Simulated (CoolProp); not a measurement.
A single-stage vapour-compression cycle with R1234yf: evaporating at 303.15 K (dew point), condensing at 331.15 K (bubble point), superheat 10 K, subcooling 2 K, compressor efficiency 0.9, no pressure losses. Each further row changes one setting.

Values from CoolProp's reference Helmholtz-energy equation of state, Lemmon 2022.

```tsv
case	cooling COP	pressure ratio	discharge temperature (K)	refrigerating effect (kJ/kg)	volumetric capacity (kJ/m³)
as stated	7.89	2.00	339.9	113	4650
evaporating temperature 308.15 K	10.0	1.75	340.1	117	5480
condensing temperature 326.15 K	10.1	1.78	335.0	121	4970
subcooling 7 K	8.44	2.00	339.9	121	4980
superheat 20 K	8.10	2.00	349.1	124	4810
compressor efficiency 0.8	7.01	2.00	341.3	113	4650
```
